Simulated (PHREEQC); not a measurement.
H2SO4 is added in steps, without added water, to 1 kg of water holding 0.0078 mol BaCl2 and 0.0018 mol Na2SO4, at 25 °C. Oxygen is held at 0.21 atm. The system is closed to CO2. No solid was allowed to form.

Base run: PHREEQC, ion-association model, wateq4f.dat. Each further column changes one thing. The table gives pH.

```tsv
H2SO4 added (mol)	base	Na2SO4 replaced by KHSO4 at the same molality	0.0056 mol/kgw NH3 added	Na2SO4 from 0.0018 to 0.009 mol/kgw	solids may form
0	7.00	2.82	10.48	7.04	6.99
0.00072	2.93	2.57	9.75	3.02	2.89
0.00108	2.75	2.49	9.51	2.84	2.72
0.0018	2.54	…	9.06	2.63	2.49
0.00252	2.40	…	8.36	2.48	2.35
0.00288	2.35	2.23	3.91	2.43	2.29
0.0036	2.26	2.16	2.92	2.34	2.19
0.00432	2.18	2.10	2.64	2.26	2.11
0.00468	2.15	2.07	…	2.23	2.08
0.0054	2.09	2.02	2.42	2.17	2.01
0.00612	2.05	1.98	2.32	2.12	1.96
0.00648	2.02	1.96	…	2.09	1.94
0.0072	1.98	1.93	2.20	2.05	1.91
```

Question: Fill in the missing entries.

Answer: 
- 0.0018, Na2SO4 replaced by KHSO4 at the same molality: 2.36
- 0.00252, Na2SO4 replaced by KHSO4 at the same molality: 2.27
- 0.00468, 0.0056 mol/kgw NH3 added: 2.55
- 0.00648, 0.0056 mol/kgw NH3 added: 2.28

In at least one series the solution becomes supersaturated in solids that the run did not let form, among them Barite.  Solids allowed in the column 'solids may form': Barite, Halite, Mirabilite.
